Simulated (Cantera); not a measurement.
# Reactions in the system N-Nb-O

Source: NASA polynomial tables (part measured, part estimated), evaluated in Cantera. Values are per mole of reaction as written; species without (g) are pure solids or liquids, kept so even where they would boil at 1 bar. NbO: taken at fixed stoichiometry.

2 NbO₂ + N₂O(g) = Nb₂O₅ + 2 N(g)

```json
[
 {"T (K)": "300", "ΔH° (kJ)": "554.2", "ΔS° (J/K)": "115.1", "ΔG° (kJ)": "519.6", "log10 K": "-90.47"},
 {"T (K)": "723", "ΔH° (kJ)": "559.7", "ΔS° (J/K)": "127.3", "ΔG° (kJ)": "467.6", "log10 K": "-33.79"},
 {"T (K)": "798", "ΔH° (kJ)": "559.9", "ΔS° (J/K)": "127.6", "ΔG° (kJ)": "458.1", "log10 K": "-29.98"},
 {"T (K)": "873", "ΔH° (kJ)": "559.7", "ΔS° (J/K)": "127.4", "ΔG° (kJ)": "448.5", "log10 K": "-26.84"},
 {"T (K)": "948", "ΔH° (kJ)": "559.1", "ΔS° (J/K)": "126.7", "ΔG° (kJ)": "439.0", "log10 K": "-24.19"},
 {"T (K)": "1023", "ΔH° (kJ)": "558.2", "ΔS° (J/K)": "125.8", "ΔG° (kJ)": "429.5", "log10 K": "-21.93"},
 {"T (K)": "1098", "ΔH° (kJ)": "550.0", "ΔS° (J/K)": "118.3", "ΔG° (kJ)": "420.2", "log10 K": "-19.99"},
 {"T (K)": "1173", "ΔH° (kJ)": "548.3", "ΔS° (J/K)": "116.8", "ΔG° (kJ)": "411.4", "log10 K": "-18.32"},
 {"T (K)": "1248", "ΔH° (kJ)": "547.6", "ΔS° (J/K)": "116.2", "ΔG° (kJ)": "402.6", "log10 K": "-16.85"}
]
```

2 NO₂(g) + 8 NbO₂(g) = 4 Nb₂O₅ + N₂(g)

| T (K) | ΔH° (kJ) | ΔS° (J/K) | ΔG° (kJ) | log10 K |
|---|---|---|---|---|
| 300 | -6066.3 | -1921.8 | -5489.8 | 955.84 |
| 723 | -6000.7 | -1787.5 | -4708.3 | 340.16 |
| 798 | -5987.8 | -1770.5 | -4574.9 | 299.45 |
| 873 | -5974.5 | -1754.6 | -4442.7 | 265.82 |
| 948 | -5961.0 | -1739.8 | -4311.7 | 237.57 |
| 1023 | -5947.3 | -1725.8 | -4181.7 | 213.52 |
| 1098 | -5933.4 | -1712.8 | -4052.8 | 192.80 |
| 1173 | -5919.3 | -1700.4 | -3924.8 | 174.77 |
| 1248 | -5905.1 | -1688.6 | -3797.7 | 158.95 |

2 NbO + 2 NO(g) = 2 NbO₂ + N₂(g)

| T (K) | ΔH° (kJ) | ΔS° (J/K) | ΔG° (kJ) | log10 K |
|---|---|---|---|---|
| 300 | -933.1 | -212.9 | -869.2 | 151.34 |
| 723 | -927.7 | -202.6 | -781.2 | 56.44 |
| 798 | -925.9 | -200.3 | -766.1 | 50.14 |
| 873 | -923.8 | -197.8 | -751.1 | 44.94 |
| 948 | -921.3 | -195.1 | -736.4 | 40.58 |
| 1023 | -918.6 | -192.3 | -721.9 | 36.86 |
| 1098 | -908.7 | -183.2 | -707.6 | 33.66 |
| 1173 | -905.4 | -180.2 | -694.0 | 30.90 |
| 1248 | -903.1 | -178.3 | -680.6 | 28.48 |
